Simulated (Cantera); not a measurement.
Standard-state values (1 bar) from the NASA 1993 polynomials, evaluated with Cantera. Values are per mole of reaction as written; species without (g) are pure solids or liquids, kept so even where they would boil at 1 bar.

3 O2(g) + 4 CrN ⇌ 2 N2(g) + 2 Cr2O3

```
T (K)  ΔH° (kJ)  ΔS° (J/K)  ΔG° (kJ)  log10 K
-----  --------  ---------  --------  -------
300     -1801.0     -221.4   -1734.6   302.01
1473          …          …         …        …
1523    -1798.7     -218.1   -1466.5    50.30
1573    -1798.7     -218.1   -1455.6    48.34
1623          …          …         …        …
1673          …          …         …        …
1723    -1799.0     -218.3   -1422.9    43.14
1773    -1799.1     -218.3   -1412.0    41.60
1823    -1799.2     -218.4   -1401.0    40.14
1873          …          …         …        …
```

Q: What belongs in the gaps?

A: 
- 1473, ΔH° (kJ): -1798.6
- 1473, ΔS° (J/K): -218.1
- 1473, ΔG° (kJ): -1477.4
- 1473, log10 K: 52.39
- 1623, ΔH° (kJ): -1798.8
- 1623, ΔS° (J/K): -218.2
- 1623, ΔG° (kJ): -1444.7
- 1623, log10 K: 46.50
- 1673, ΔH° (kJ): -1798.9
- 1673, ΔS° (J/K): -218.2
- 1673, ΔG° (kJ): -1433.8
- 1673, log10 K: 44.77
- 1873, ΔH° (kJ): -1799.4
- 1873, ΔS° (J/K): -218.5
- 1873, ΔG° (kJ): -1390.1
- 1873, log10 K: 38.77
